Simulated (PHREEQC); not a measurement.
Part of a PHREEQC output (ion-association model, wateq4f.dat) (species under 1e-09 mol/kgw left out):

```
Initial solution 1.

-----------------------------Solution composition------------------------------

	Elements           Molality       Moles

	Ca                3.900e-03   3.900e-03
	Cl                7.800e-03   7.800e-03
	N(5)              6.400e-03   6.400e-03
	Na                3.900e-05   3.900e-05
	P                 3.900e-05   3.900e-05
	Pb                3.200e-03   3.200e-03

----------------------------Description of solution----------------------------

                                       pH  =   5.219      Charge balance
                                       pe  =   4.000
                        Activity of water  =   1.000
                 Ionic strength (mol/kgw)  =   1.984e-02
                       Mass of water (kg)  =   1.000e+00
                 Total alkalinity (eq/kg)  =   6.677e-16
                       Temperature (°C)  =  44.00
                  Electrical balance (eq)  =   2.906e-14
 Percent error, 100*(Cat-|An|)/(Cat+|An|)  =   0.00
                               Iterations  =   8
                                  Total H  = 1.110125e+02
                                  Total O  = 5.552558e+01

----------------------------Distribution of species----------------------------

                                               Log       Log       Log    mole V
   Species          Molality    Activity  Molality  Activity     Gamma  cm³/mol

   H+              6.818e-06   6.043e-06    -5.166    -5.219    -0.052      0.00
   OH-             7.077e-09   6.108e-09    -8.150    -8.214    -0.064     (0)
   H2O             5.551e+01   9.996e-01     1.744    -0.000     0.000     18.19
Ca            3.900e-03
   Ca+2            3.897e-03   2.253e-03    -2.409    -2.647    -0.238     (0)
   CaH2PO4+        2.839e-06   2.476e-06    -5.547    -5.606    -0.059     (0)
   CaHPO4          5.938e-07   5.965e-07    -6.226    -6.224     0.002     (0)
Cl            7.800e-03
   Cl-             7.179e-03   6.201e-03    -2.144    -2.208    -0.064     (0)
   PbCl+           6.133e-04   5.316e-04    -3.212    -3.274    -0.062     (0)
   PbCl2           3.725e-06   3.742e-06    -5.429    -5.427     0.002     (0)
   PbCl3-          2.374e-08   2.058e-08    -7.625    -7.687    -0.062     (0)
N(5)          6.400e-03
   NO3-            6.273e-03   5.398e-03    -2.203    -2.268    -0.065     (0)
   PbNO3+          1.274e-04   1.104e-04    -3.895    -3.957    -0.062     (0)
Na            3.900e-05
   Na+             3.900e-05   3.387e-05    -4.409    -4.470    -0.061     (0)
P             3.900e-05
   H2PO4-          3.493e-05   3.046e-05    -4.457    -4.516    -0.059     (0)
   CaH2PO4+        2.839e-06   2.476e-06    -5.547    -5.606    -0.059     (0)
   HPO4-2          6.029e-07   3.459e-07    -6.220    -6.461    -0.241     (0)
   CaHPO4          5.938e-07   5.965e-07    -6.226    -6.224     0.002     (0)
   H3PO4           3.339e-08   3.354e-08    -7.476    -7.474     0.002     (0)
Pb            3.200e-03
   Pb+2            2.449e-03   1.383e-03    -2.611    -2.859    -0.248     (0)
   PbCl+           6.133e-04   5.316e-04    -3.212    -3.274    -0.062     (0)
   PbNO3+          1.274e-04   1.104e-04    -3.895    -3.957    -0.062     (0)
   PbOH+           5.146e-06   4.461e-06    -5.289    -5.351    -0.062     (0)
   PbCl2           3.725e-06   3.742e-06    -5.429    -5.427     0.002     (0)
   Pb2OH+3         4.998e-07   1.381e-07    -6.301    -6.860    -0.559     (0)
   PbCl3-          2.374e-08   2.058e-08    -7.625    -7.687    -0.062     (0)

------------------------------Saturation indices-------------------------------

  Phase               SI** log IAP   log K(317 K,   1 atm)

  Clpyromorphite   27.63    -56.80  -84.43  Pb5(PO4)3Cl
  Cotunnite        -2.75     -7.27   -4.52  PbCl2
  H2(g)           -18.44    -21.66   -3.23  H2
  H2O(g)           -1.05     -0.00    1.05  H2O
  Halite           -8.30     -6.68    1.62  NaCl
  Hxypyromorphite  13.41    -49.38  -62.79  Pb5(PO4)3OH
  Hydroxyapatite   -6.74    -11.74   -5.01  Ca5(PO4)3OH
  Litharge         -4.42      7.58   12.00  PbO
  Massicot         -4.60      7.58   12.17  PbO
  Minium          -28.01     41.17   69.18  Pb3O4
  O2(g)           -40.28    -43.29   -3.00  O2
  Pb(OH)2           0.04      7.58    7.54  Pb(OH)2
  Pb2O(OH)2       -11.04     15.16   26.20  PbO:Pb(OH)2
  Pb2O3           -27.45     33.59   61.04  Pb2O3
  PbHPO4            1.83     -9.32  -11.15  PbHPO4
  PbMetal         -15.15    -10.86    4.29  Pb
  PbO:0.3H2O       -5.40      7.58   12.98  PbO:0.33H2O
  Plattnerite     -20.18     26.02   46.19  PbO2
  Portlandite     -13.65      7.79   21.44  Ca(OH)2

**For a gas, SI = log10(fugacity). Fugacity = pressure * phi / 1 atm.
  For ideal gases, phi = 1.
```

### Question
What share of the Pb does its main species hold, and what mean charge does dissolved Pb carry?

### Answer
Pb+2 holds 77 % of the Pb; over all its species the charge per Pb is 1.76.

No solid was allowed to form. H3PO4, which wateq4f.dat lacks, is added to it with the constant of phreeqc.dat. At this temperature some constants are extrapolated from 25 °C, and those without enthalpy data are left unchanged. The database has no phosphate complexes of Pb. Rows of some solids may be left out of the saturation table. The pe isn't typed and stays at its default of 4, so the indices of metals, sulfur and redox gases mean little. Solids whose constants lack an enthalpy keep their 25 °C log K in the table.
